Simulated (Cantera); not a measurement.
What does this Cantera script print?

```python
import numpy as np
import cantera as ct

gas_names = [...]  # 118 gases of nasa_gas.yaml made of C, Cl, F, H
cond_names = """
    C(gr) C6H6(L) C7H8(L) C8H18(L),n-octa
""".split()


# ... load() reads the species with a 1 bar reference pressure and builds the phases ...
atoms = {
    'C2F6': {'C': 2, 'F': 6},
    'HCl': {'H': 1, 'CL': 1},
}
top_T = {'C(gr)': 4500}  # K; cautious upper limits of use, not melting points


# ... equilibrate(T, P, feed) seeds the gas with the atoms and calls Mixture.equilibrate('TP', solver="vcs", rtol=1e-11, max_steps=5000) ...
results = []
T = 1548.15  # K
P = 14000  # Pa
for m in [0.1, 0.27, 0.44, 0.61, 0.78, 0.95, 1.1, 1.3, 1.5, 1.6, 1.8]:
    feed = {'C2F6': 1, 'HCl': m}  # mol
    mix = equilibrate(T, P, feed)
    results.append((T, P, feed, dict(zip(mix.species_names, mix.species_moles))))
    x = sorted(zip(gas.X, gas.species_names), reverse=True)
    print(f"T = {T:g} K  P = {P:g} Pa  n(HCl) = {m:g} mol  gas = {mix.phase_moles(0):.4g} mol")
    print("   x: " + "  ".join(f"{s} {v:.3e}" for v, s in x if v > 1e-06))
    print("   condensed (mol): " + ("  ".join(f"{mix.phase(i).name} {mix.phase_moles(i):.4g}"
          for i in range(1, mix.n_phases) if mix.phase_moles(i) > 1e-12) or "none"))
```

Output:

```
T = 1548.15 K  P = 14000 Pa  n(HCl) = 0.1 mol  gas = 1.64 mol
   x: CF4 8.937e-01  HF 5.742e-02  CL 2.378e-02  CL2 1.238e-02  CCLF3 8.730e-03  HCL 3.564e-03  CF2 2.166e-04  CF3 8.295e-05  CCL2F2 6.898e-05  CLF 2.017e-05  F 1.845e-05
   condensed (mol): C(gr) 0.5197
T = 1548.15 K  P = 14000 Pa  n(HCl) = 0.27 mol  gas = 1.863 mol
   x: CF4 7.622e-01  HF 1.303e-01  CL 4.139e-02  CL2 3.749e-02  HCL 1.464e-02  CCLF3 1.348e-02  CF2 2.000e-04  CCL2F2 1.930e-04  CF3 7.362e-05  CLF 3.374e-05  F 1.773e-05  CHF3 2.089e-06  CCL3F 2.072e-06
   condensed (mol): C(gr) 0.554
T = 1548.15 K  P = 14000 Pa  n(HCl) = 0.44 mol  gas = 2.082 mol
   x: CF4 6.627e-01  HF 1.845e-01  CL2 5.851e-02  CL 5.171e-02  HCL 2.683e-02  CCLF3 1.517e-02  CCL2F2 2.808e-04  CF2 1.865e-04  CF3 6.628e-05  CLF 4.070e-05  F 1.712e-05  CCL3F 3.900e-06  CHF3 2.759e-06
   condensed (mol): C(gr) 0.5876
T = 1548.15 K  P = 14000 Pa  n(HCl) = 0.61 mol  gas = 2.299 mol
   x: CF4 5.838e-01  HF 2.267e-01  CL2 7.571e-02  CL 5.882e-02  HCL 3.870e-02  CCLF3 1.569e-02  CCL2F2 3.410e-04  CF2 1.750e-04  CF3 6.027e-05  CLF 4.485e-05  F 1.659e-05  CCL3F 5.562e-06  CHF3 3.181e-06  C2CL2 1.188e-06
   condensed (mol): C(gr) 0.6206
T = 1548.15 K  P = 14000 Pa  n(HCl) = 0.78 mol  gas = 2.514 mol
   x: CF4 5.194e-01  HF 2.604e-01  CL2 8.989e-02  CL 6.409e-02  HCL 4.987e-02  CCLF3 1.566e-02  CCL2F2 3.819e-04  CF2 1.651e-04  CF3 5.522e-05  CLF 4.746e-05  F 1.611e-05  CCL3F 6.989e-06  CHF3 3.446e-06  C2CL2 1.410e-06
   condensed (mol): C(gr) 0.6531
T = 1548.15 K  P = 14000 Pa  n(HCl) = 0.95 mol  gas = 2.729 mol
   x: CF4 4.659e-01  HF 2.879e-01  CL2 1.017e-01  CL 6.818e-02  HCL 6.028e-02  CCLF3 1.535e-02  CCL2F2 4.093e-04  CF2 1.564e-04  CF3 5.089e-05  CLF 4.914e-05  F 1.568e-05  CCL3F 8.187e-06  CHF3 3.609e-06  C2CL2 1.596e-06
   condensed (mol): C(gr) 0.6851
T = 1548.15 K  P = 14000 Pa  n(HCl) = 1.1 mol  gas = 2.917 mol
   x: CF4 4.256e-01  HF 3.082e-01  CL2 1.106e-01  CL 7.110e-02  HCL 6.884e-02  CCLF3 1.496e-02  CCL2F2 4.254e-04  CF2 1.495e-04  CLF 5.009e-05  CF3 4.755e-05  F 1.533e-05  CCL3F 9.076e-06  CHF3 3.693e-06  C2CL2 1.736e-06
   condensed (mol): C(gr) 0.713
T = 1548.15 K  P = 14000 Pa  n(HCl) = 1.3 mol  gas = 3.168 mol
   x: CF4 3.797e-01  HF 3.309e-01  CL2 1.207e-01  HCL 7.943e-02  CL 7.426e-02  CCLF3 1.434e-02  CCL2F2 4.384e-04  CF2 1.412e-04  CLF 5.085e-05  CF3 4.365e-05  F 1.490e-05  CCL3F 1.005e-05  CHF3 3.745e-06  C2CL2 1.894e-06
   condensed (mol): C(gr) 0.7498
T = 1548.15 K  P = 14000 Pa  n(HCl) = 1.5 mol  gas = 3.418 mol
   x: HF 3.497e-01  CF4 3.408e-01  CL2 1.291e-01  HCL 8.919e-02  CL 7.681e-02  CCLF3 1.368e-02  CCL2F2 4.443e-04  CF2 1.338e-04  CLF 5.119e-05  CF3 4.026e-05  F 1.450e-05  CCL3F 1.083e-05  CHF3 3.749e-06  C2CL2 2.026e-06
   condensed (mol): C(gr) 0.7861
T = 1548.15 K  P = 14000 Pa  n(HCl) = 1.6 mol  gas = 3.543 mol
   x: HF 3.579e-01  CF4 3.236e-01  CL2 1.328e-01  HCL 9.378e-02  CL 7.791e-02  CCLF3 1.335e-02  CCL2F2 4.454e-04  CF2 1.303e-04  CLF 5.125e-05  CF3 3.872e-05  F 1.432e-05  CCL3F 1.115e-05  CHF3 3.739e-06  C2CL2 2.084e-06
   condensed (mol): C(gr) 0.8041
T = 1548.15 K  P = 14000 Pa  n(HCl) = 1.8 mol  gas = 3.792 mol
   x: HF 3.722e-01  CF4 2.927e-01  CL2 1.394e-01  HCL 1.025e-01  CL 7.981e-02  CCLF3 1.268e-02  CCL2F2 4.446e-04  CF2 1.240e-04  CLF 5.121e-05  CF3 3.591e-05  F 1.396e-05  CCL3F 1.169e-05  CHF3 3.699e-06  C2CL2 2.187e-06
   condensed (mol): C(gr) 0.8397
```

Method: chemical equilibrium by Gibbs-energy minimisation in Cantera with the NASA 1993 tables (ideal gas, pure condensed phases). The feed counts by its element totals alone. Gases not in the tables: C2F6 and larger saturated fluorocarbons.
